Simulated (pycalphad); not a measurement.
Effect of Al content in Mg-Al-Si

All values are pycalphad results on the COST 507 light-alloy database (1999) (1 atm), not direct measurements. The data set is of 1999 and partly superseded. Amounts are mole fractions of atoms. Kinetics are ignored, which matters at the lower temperatures.

```csv
alloy,liquidus (K),first solid,solidus (K),phases at 400 K
Mg-0.52Al-7.61Si (at.%),1118,MG2SI,899,"HCP_A3 0.77, MG2SI 0.23"
Mg-1.04Al-7.61Si (at.%),1117,MG2SI,886,"HCP_A3 0.77, MG2SI 0.23, ALMG_GAMMA under 0.01"
Mg-2.08Al-7.61Si (at.%),1114,MG2SI,860,"HCP_A3 0.75, MG2SI 0.23, ALMG_GAMMA 0.03"
Mg-4.16Al-7.61Si (at.%),1108,MG2SI,806,"HCP_A3 0.69, MG2SI 0.23, ALMG_GAMMA 0.08"
Mg-6.24Al-7.61Si (at.%),1103,MG2SI,759,"HCP_A3 0.64, MG2SI 0.23, ALMG_GAMMA 0.13"
Mg-8.32Al-7.61Si (at.%),1100,MG2SI,719,"HCP_A3 0.59, MG2SI 0.23, ALMG_GAMMA 0.18"
```

Database names, with the compositions (at.%) that they take in these runs: MG2SI: Mg 67 Si 33; ALMG_GAMMA: Mg 59 Al 40. HCP_A3 is hcp.
